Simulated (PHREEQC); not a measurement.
Solution (25 °C): 0.0036 mol ZnCl2 and 0.062 mol KCl per kg of water. Closed to the air; pH follows from the charge balance.

Model: ion-association model, phreeqc.dat, run in PHREEQC.

Task: Give the saturation index SI = log(IAP/K) of Sylvite (KCl), Zn(OH)2(e) (Zn(OH)2), before anything precipitates. Which could form?

Result: Sylvite -3.48; Zn(OH)2(e) -2.93. All of them are undersaturated. (pH 5.72.)
